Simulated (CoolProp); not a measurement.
A single-stage vapour-compression cycle with 1-butene: evaporating at 232.15 K (dew point), condensing at 290.15 K (bubble point), superheat 0 K, subcooling 2 K, compressor efficiency 0.75, no pressure losses. Each further row changes one setting.

Model: reference Helmholtz-energy equation of state, Lemmon 2005, in CoolProp. It is a short technical equation, of lower accuracy than the large ones.

```json
[
 {"case": "as stated", "cooling COP": "2.46", "pressure ratio": "11.2", "discharge temperature (K)": "322.2", "refrigerating effect (kJ/kg)": "303", "volumetric capacity (kJ/m³)": "185"},
 {"case": "evaporating temperature 237.15 K", "cooling COP": "2.81", "pressure ratio": "[?]", "discharge temperature (K)": "[?]", "refrigerating effect (kJ/kg)": "309", "volumetric capacity (kJ/m³)": "[?]"},
 {"case": "condensing temperature 285.15 K", "cooling COP": "2.76", "pressure ratio": "9.49", "discharge temperature (K)": "315.9", "refrigerating effect (kJ/kg)": "314", "volumetric capacity (kJ/m³)": "192"},
 {"case": "subcooling 7 K", "cooling COP": "2.55", "pressure ratio": "11.2", "discharge temperature (K)": "322.2", "refrigerating effect (kJ/kg)": "314", "volumetric capacity (kJ/m³)": "192"},
 {"case": "superheat 10 K", "cooling COP": "2.46", "pressure ratio": "11.2", "discharge temperature (K)": "333.0", "refrigerating effect (kJ/kg)": "316", "volumetric capacity (kJ/m³)": "184"},
 {"case": "compressor efficiency 0.65", "cooling COP": "2.13", "pressure ratio": "11.2", "discharge temperature (K)": "333.3", "refrigerating effect (kJ/kg)": "303", "volumetric capacity (kJ/m³)": "185"}
]
```

Task: Fill in the missing entries.

Result: 
- evaporating temperature 237.15 K, pressure ratio: 8.61
- evaporating temperature 237.15 K, discharge temperature (K): 317.9
- evaporating temperature 237.15 K, volumetric capacity (kJ/m³): 241
